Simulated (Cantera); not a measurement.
A Cantera script and what it prints.

```python
import numpy as np
import cantera as ct

gas_names = """
    K O H2
""".split()
cond_names = """
    KOH(a) KOH(b) KOH(L)
""".split()


# ... load() reads the species with a 1 bar reference pressure and builds the phases ...
species = {s.name: s for s in load("nasa_gas.yaml", gas_names) + load("nasa_condensed.yaml", cond_names)}
# Each term lists the table entries of one substance; the one whose range holds T is used.
reactions = {
    '2 KOH = 2 K(g) + 2 O(g) + H2(g)':
        [(-2, ['KOH(a)', 'KOH(b)', 'KOH(L)']), (2, ['K']), (2, ['O']), (1, ['H2'])],
}


def pick(names, T):
    return next(species[n] for n in names if species[n].thermo.min_temp <= T <= species[n].thermo.max_temp)


results = []
for label, terms in reactions.items():
    print(label)
    print("     T/K   dH/kJ  dS/(J/K)   dG/kJ   log10 K")
    for T in [500, 650, 800, 950, 1100, 1250, 1400]:
        used = [(nu, pick(names, T)) for nu, names in terms]
        dH = sum(nu * s.thermo.h(T) for nu, s in used) / 1e6
        dS = sum(nu * s.thermo.s(T) for nu, s in used) / 1e3
        dG = dH - T * dS / 1e3
        logK = -dG * 1e6 / (ct.gas_constant * T * np.log(10))
        results.append((label, T, dH, dS, dG, logK, [s.name for _, s in used]))
        print(f"{T:8g} {dH:8.1f} {dS:8.1f} {dG:8.1f} {logK:8.2f}")
```

It prints:

```
2 KOH = 2 K(g) + 2 O(g) + H2(g)
     T/K   dH/kJ  dS/(J/K)   dG/kJ   log10 K
     500   1519.8    600.9   1219.3  -127.38
     650   1500.2    564.2   1133.5   -91.08
     800   1475.3    528.3   1052.7   -68.73
     950   1467.4    519.2    974.2   -53.56
    1100   1459.5    511.5    896.9   -42.59
    1250   1451.7    504.9    820.7   -34.29
    1400   1444.0    499.1    745.4   -27.81
```

Cantera with NASA thermochemical tables; ideal gases at 1 bar, condensed phases pure. Condensed species are held in their standard states even where they would react or evaporate.
